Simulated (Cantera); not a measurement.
Cantera run, input and output.

```python
import numpy as np
import cantera as ct

gas = ct.Solution("gri30.yaml")
gas.TPX = 550, 500000, {'C2H6': 1, 'O2': 2.69, 'N2': 10.1}
flame = ct.FreeFlame(gas, width=0.013)
flame.set_refine_criteria(ratio=3, slope=0.08, curve=0.16)
flame.transport_model = "mixture-averaged"
flame.solve(loglevel=0, auto=True)
z, T = flame.grid, flame.T
thick = (T[-1] - T[0]) / np.gradient(T, z).max()
show = ['C2H6', 'O2', 'CH2', 'C2H4', 'HO2', 'H2O2']
print(f"laminar burning velocity  {flame.velocity[0] * 100:.3f} cm/s")
print(f"burnt temperature         {T[-1]:.1f} K")
print(f"thermal thickness         {thick * 1e3:.4f} mm")
print(f"grid points               {len(z)}")
z0 = z[flame.heat_release_rate.argmax()]
print(f"{'z/mm':>9s}{'T/K':>9s}{'u/(m/s)':>9s}" + "".join(f"{s:>11s}" for s in show))
rows = []
for k in (-3, -2, -1.5, -1, -0.5, -0.25, 0, 0.25, 0.5, 1, 2, 4, 8):
    zz = z0 + k * thick
    rows.append([k * thick, np.interp(zz, z, T), np.interp(zz, z, flame.velocity),
                 *(np.interp(zz, z, flame.X[gas.species_index(s)]) for s in show)])
    print(f"{rows[-1][0] * 1e3:9.3f}{rows[-1][1]:9.1f}{rows[-1][2]:9.3f}" + "".join(f"{x:11.3e}" for x in rows[-1][3:]))
```

Result:

```
laminar burning velocity  68.175 cm/s
burnt temperature         2287.4 K
thermal thickness         0.0884 mm
grid points               147
     z/mm      T/K  u/(m/s)       C2H6         O2        CH2       C2H4        HO2       H2O2
   -0.265    550.4    0.684  7.235e-02  1.946e-01  1.830e-24  8.190e-07  2.035e-07  2.089e-07
   -0.177    554.1    0.691  7.201e-02  1.934e-01  2.673e-21  1.351e-05  2.451e-06  2.517e-06
   -0.133    568.6    0.713  7.142e-02  1.912e-01  9.272e-19  8.142e-05  1.176e-05  1.162e-05
   -0.088    662.3    0.842  6.819e-02  1.810e-01  1.429e-14  7.800e-04  8.787e-05  7.199e-05
   -0.044   1104.5    1.452  4.522e-02  1.343e-01  2.020e-08  6.127e-03  5.243e-04  2.539e-04
   -0.022   1515.2    2.045  1.763e-02  8.797e-02  4.231e-06  9.415e-03  3.930e-04  7.569e-05
    0.000   1894.8    2.607  1.100e-03  4.135e-02  6.599e-05  3.849e-03  1.134e-04  3.819e-06
    0.022   2090.0    2.883  6.705e-06  1.516e-02  6.325e-05  2.563e-04  2.113e-05  8.869e-07
    0.044   2158.1    2.968  7.158e-08  5.495e-03  1.730e-05  7.694e-06  6.233e-06  3.632e-07
    0.088   2200.4    3.014  7.206e-11  1.273e-03  6.811e-07  1.246e-08  1.708e-06  1.803e-07
    0.177   2233.3    3.051  5.567e-15  4.537e-04  4.900e-09  5.373e-11  6.938e-07  1.058e-07
    0.354   2260.1    3.083  3.886e-18  1.850e-04  1.452e-11  2.288e-13  2.545e-07  5.365e-08
    0.707   2276.7    3.103  2.560e-20  6.643e-05  1.774e-13  1.988e-15  7.341e-08  2.250e-08
```

Model: GRI-Mech 3.0 (53 species, 325 reactions), integrated in Cantera. Burning velocities carry a grid error of a few per cent, more on coarse grids.
